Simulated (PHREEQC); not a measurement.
PHREEQC input (ion-association model, phreeqc.dat):

```
SOLUTION 1
  temp 30
  units mol/kgw
  pH 7 charge
  Br 0.2118
  Na 0.2135
  N(-3) 0.0018
  F 0.0035
END
```

Output (species under 1e-12 mol/kgw left out):

```
Initial solution 1.

-----------------------------Solution composition------------------------------

	Elements           Molality       Moles

	Br                2.118e-01   2.118e-01
	F                 3.500e-03   3.500e-03
	N(-3)             1.800e-03   1.800e-03
	Na                2.135e-01   2.135e-01

----------------------------Description of solution----------------------------

                                       pH  =   6.357      Charge balance
                                       pe  =   4.000
    Specific Conductance (µS/cm,  30°C)  = 23522
                        Density (g/cm³)  =   1.01223
                               Volume (L)  =   1.00959
                        Activity of water  =   0.993
                 Ionic strength (mol/kgw)  =   2.151e-01
                       Mass of water (kg)  =   1.000e+00
                 Total alkalinity (eq/kg)  =   4.164e-13
                       Temperature (°C)  =  30.00
                  Electrical balance (eq)  =  -2.795e-11
 Percent error, 100*(Cat-|An|)/(Cat+|An|)  =  -0.00
                               Iterations  =   4
                                  Total H  = 1.110196e+02
                                  Total O  = 5.550622e+01

----------------------------Distribution of species----------------------------

                                               Log       Log       Log    mole V
   Species          Molality    Activity  Molality  Activity     Gamma  cm³/mol

   H+              5.537e-07   4.393e-07    -6.257    -6.357    -0.100      0.00
   OH-             4.745e-08   3.317e-08    -7.324    -7.479    -0.156     -3.29
   H2O             5.551e+01   9.927e-01     1.744    -0.003     0.000     18.09
Br            2.118e-01
   Br-             2.118e-01   1.453e-01    -0.674    -0.838    -0.164     25.16
F             3.500e-03
   F-              3.298e-03   2.306e-03    -2.482    -2.637    -0.156     -0.86
   NaF             1.999e-04   2.101e-04    -3.699    -3.678     0.022      7.44
   HF              1.583e-06   1.664e-06    -5.800    -5.779     0.022     12.71
   HF2-            2.057e-08   1.525e-08    -7.687    -7.817    -0.130     22.68
N(-3)         1.800e-03
   NH4+            1.798e-03   1.208e-03    -2.745    -2.918    -0.173     18.39
   NH3             2.110e-06   2.217e-06    -5.676    -5.654     0.022     24.59
Na            2.135e-01
   Na+             2.133e-01   1.583e-01    -0.671    -0.800    -0.129     -0.68
   NaF             1.999e-04   2.101e-04    -3.699    -3.678     0.022      7.44

------------------------------Saturation indices-------------------------------

  Phase               SI** log IAP   log K(303 K,   1 atm)

  H2(g)           -20.77    -23.89   -3.11  H2
  H2O(g)           -1.38     -0.00    1.38  H2O
  NH3(g)           -7.35     -5.65    1.69  NH3
  O2(g)           -40.10    -43.03   -2.93  O2

**For a gas, SI = log10(fugacity). Fugacity = pressure * phi / 1 atm.
  For ideal gases, phi = 1.
```

No solid was allowed to form. Rows of some solids may be left out of the saturation table. The pe isn't typed and stays at its default of 4, so the indices of metals, sulfur and redox gases mean little.
